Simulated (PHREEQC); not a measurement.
Part of a PHREEQC output (Pitzer model, pitzer.dat) (species under 1e-09 mol/kgw left out):

```
Initial solution 1.

-----------------------------Solution composition------------------------------

	Elements           Molality       Moles

	B                 3.728e-05   3.728e-05
	Ca                1.936e-02   1.936e-02
	Cl                3.328e-02   3.328e-02
	K                 2.660e-03   2.660e-03
	Mg                7.447e-03   7.447e-03
	Na                5.655e-02   5.655e-02
	S(6)              4.778e-02   4.778e-02

----------------------------Description of solution----------------------------

                                       pH  =   2.360
                                       pe  =   4.000
    Specific Conductance (µS/cm,  25°C)  = 12509
                        Density (g/cm³)  =   1.00416
                               Volume (L)  =   1.00397
                        Activity of water  =   0.998
                 Ionic strength (mol/kgw)  =   1.909e-01
                       Mass of water (kg)  =   1.000e+00
                 Total alkalinity (eq/kg)  =  -1.105e-02
                       Temperature (°C)  =  25.00
                  Electrical balance (eq)  =  -4.967e-03
 Percent error, 100*(Cat-|An|)/(Cat+|An|)  =  -2.05
                               Iterations  =  11
                         Gamma iterations  =   4
                      Osmotic coefficient  =   0.80103
                         Density of water  =   0.99704
                                  Total H  = 1.110236e+02
                                  Total O  = 5.569745e+01

----------------------------Distribution of species----------------------------

                                                    MacInnes  MacInnes
                                MacInnes       Log       Log       Log    mole V
   Species          Molality    Activity  Molality  Activity     Gamma  cm³/mol

   H+              6.005e-03   4.365e-03    -2.222    -2.360    -0.138      0.00
   H2O             5.551e+01   9.975e-01     1.744    -0.001     0.000     18.07
B             3.728e-05
   B(OH)3          3.728e-05   3.713e-05    -4.429    -4.430    -0.002     39.23
Ca            1.936e-02
   Ca+2            1.936e-02   4.258e-03    -1.713    -2.371    -0.658    -17.23
Cl            3.328e-02
   Cl-             3.328e-02   2.398e-02    -1.478    -1.620    -0.142     18.45
K             2.660e-03
   K+              2.660e-03   1.954e-03    -2.575    -2.709    -0.134      9.33
Mg            7.447e-03
   Mg+2            7.447e-03   1.949e-03    -2.128    -2.710    -0.582    -20.94
Na            5.655e-02
   Na+             5.655e-02   4.245e-02    -1.248    -1.372    -0.125     -0.94
S(6)          4.778e-02
   SO4-2           4.273e-02   8.971e-03    -1.369    -2.047    -0.678     16.44
   HSO4-           5.049e-03   3.730e-03    -2.297    -2.428    -0.131     40.64

------------------------------Saturation indices-------------------------------

  Phase               SI** log IAP   log K(298 K,   1 atm)

  Arcanite         -5.59     -7.47   -1.88  K2SO4
  Bischofite      -10.55     -5.96    4.59  MgCl2:6H2O
  Borax           -28.21    -15.75   12.46  Na2(B4O5(OH)4):8H2O
  Boric_acid,s     -4.40     -4.43   -0.03  B(OH)3
  Brucite         -15.10    -25.98  -10.88  Mg(OH)2
  Carnallite      -14.71    -10.29    4.42  KMgCl3:6H2O
  Epsomite         -2.92     -4.76   -1.85  MgSO4:7H2O
  Glaserite        -9.79    -13.59   -3.80  NaK3(SO4)2
  Glauberite       -3.86     -9.21   -5.35  Na2Ca(SO4)2
  Goergeyite       -0.19    -29.56  -29.37  K2Ca5(SO4)6H2O
  Gypsum            0.18     -4.42   -4.60  CaSO4:2H2O
  H2O(g)           -1.50     -0.00    1.50  H2O
  Halite           -4.57     -2.99    1.58  NaCl
  Hexahydrite      -3.20     -4.76   -1.57  MgSO4:6H2O
  K2B4O7:4H2O     -32.32    -18.42   13.91  K2B4O7:4H2O
  Kainite          -8.90     -9.09   -0.19  KMgClSO4:3H2O
  KB5O8:4H2O      -27.17    -22.50    4.67  KB5O8:4H2O
  Kieserite        -4.49     -4.76   -0.27  MgSO4:H2O
  Leonhardite      -3.87     -4.76   -0.89  MgSO4:4H2O
  Leonite          -8.25    -12.23   -3.98  K2Mg(SO4)2:4H2O
  MgCl2_2H2O      -20.51     -5.95   14.56  MgCl2:2H2O
  MgCl2_4H2O      -12.93     -5.95    6.98  MgCl2:4H2O
  Mirabilite       -3.56     -4.80   -1.24  Na2SO4:10H2O
  Misenite        -39.36    -50.16  -10.81  K8H6(SO4)7
  NaB5O8:5H2O     -27.06    -21.16    5.89  NaB5O8:5H2O
  NaBO2:4H2O      -13.01     -3.45    9.57  NaBO2:4H2O
  Pentahydrite     -3.48     -4.76   -1.28  MgSO4:5H2O
  Polyhalite       -7.32    -21.06  -13.74  K2MgCa2(SO4)4:2H2O
  Portlandite     -20.45    -25.64   -5.19  Ca(OH)2
  Schoenite        -7.90    -12.23   -4.33  K2Mg(SO4)2:6H2O
  Sylvite          -5.23     -4.33    0.90  KCl
  Syngenite        -5.45    -11.88   -6.43  K2Ca(SO4)2:H2O
  Thenardite       -4.49     -4.79   -0.30  Na2SO4

**For a gas, SI = log10(fugacity). Fugacity = pressure * phi / 1 atm.
  For ideal gases, phi = 1.
```

Task: What share of the S does its main species hold, and what mean charge does dissolved S carry?

Result: SO4-2 holds 89 % of the S; over all its species the charge per S is -1.89.

This is a speciation only: nothing precipitates in the calculation. Examples of supersaturated solids here: Gypsum. Others may be too. Complexes and solids missing from the database can't appear. Rows of some solids may be left out of the saturation table. The pe isn't typed and stays at its default of 4, so the indices of metals, sulfur and redox gases mean little.
